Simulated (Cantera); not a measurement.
A Cantera script and its output.

```python
import numpy as np
import cantera as ct

gas = ct.Solution("gri30.yaml")
gas.TPX = 575, 500000, {'C2H6': 1, 'O2': 3.5, 'N2': 13.2}
flame = ct.FreeFlame(gas, width=0.013)
flame.set_refine_criteria(ratio=3, slope=0.08, curve=0.16)
flame.transport_model = "unity-Lewis-number"
flame.solve(loglevel=0, auto=True)
z, T = flame.grid, flame.T
thick = (T[-1] - T[0]) / np.gradient(T, z).max()
show = ['C2H6', 'O2', 'H2', 'NO', 'HO2', 'O']
print(f"laminar burning velocity  {flame.velocity[0] * 100:.3f} cm/s")
print(f"burnt temperature         {T[-1]:.1f} K")
print(f"thermal thickness         {thick * 1e3:.4f} mm")
print(f"grid points               {len(z)}")
z0 = z[flame.heat_release_rate.argmax()]
print(f"{'z/mm':>9s}{'T/K':>9s}{'u/(m/s)':>9s}" + "".join(f"{s:>11s}" for s in show))
rows = []
for k in (-3, -2, -1.5, -1, -0.5, -0.25, 0, 0.25, 0.5, 1, 2, 4, 8):
    zz = z0 + k * thick
    rows.append([k * thick, np.interp(zz, z, T), np.interp(zz, z, flame.velocity),
                 *(np.interp(zz, z, flame.X[gas.species_index(s)]) for s in show)])
    print(f"{rows[-1][0] * 1e3:9.3f}{rows[-1][1]:9.1f}{rows[-1][2]:9.3f}" + "".join(f"{x:11.3e}" for x in rows[-1][3:]))
```

Result:

```
laminar burning velocity  70.526 cm/s
burnt temperature         2438.8 K
thermal thickness         0.0876 mm
grid points               150
     z/mm      T/K  u/(m/s)       C2H6         O2         H2         NO        HO2          O
   -0.263    576.0    0.707  5.645e-02  1.976e-01  1.603e-05  4.004e-09  6.087e-07  5.791e-17
   -0.175    580.4    0.712  5.624e-02  1.972e-01  8.473e-05  2.184e-08  3.252e-06  2.008e-15
   -0.131    594.8    0.730  5.557e-02  1.956e-01  3.084e-04  8.696e-08  1.221e-05  7.865e-14
   -0.088    673.5    0.830  5.184e-02  1.872e-01  1.548e-03  5.991e-07  6.836e-05  2.169e-11
   -0.044   1069.1    1.345  3.227e-02  1.430e-01  8.063e-03  7.253e-06  3.945e-04  3.917e-07
   -0.022   1477.4    1.900  1.262e-02  9.660e-02  1.471e-02  1.968e-05  3.745e-04  2.886e-05
    0.000   1900.4    2.491  5.122e-04  4.851e-02  1.681e-02  3.589e-05  1.150e-04  9.367e-04
    0.022   2078.0    2.721  4.811e-07  2.753e-02  1.179e-02  5.345e-05  2.549e-05  3.137e-03
    0.044   2152.2    2.804  2.647e-10  2.172e-02  1.039e-02  6.487e-05  1.611e-05  3.244e-03
    0.088   2238.8    2.898  2.184e-15  1.723e-02  9.058e-03  7.896e-05  9.945e-06  2.363e-03
    0.175   2321.5    2.986  7.695e-21  1.343e-02  7.018e-03  9.887e-05  5.608e-06  1.405e-03
    0.350   2384.9    3.052  4.218e-27  1.036e-02  5.266e-03  1.288e-04  3.284e-06  8.069e-04
    0.701   2421.6    3.091  9.410e-29  8.444e-03  4.253e-03  1.747e-04  2.305e-06  5.399e-04
```

Model: GRI-Mech 3.0 (53 species, 325 reactions), integrated in Cantera. Unity Lewis numbers drop preferential diffusion, which matters most where H2 and H carry the flame. Burning velocities carry a grid error of a few per cent, more on coarse grids.
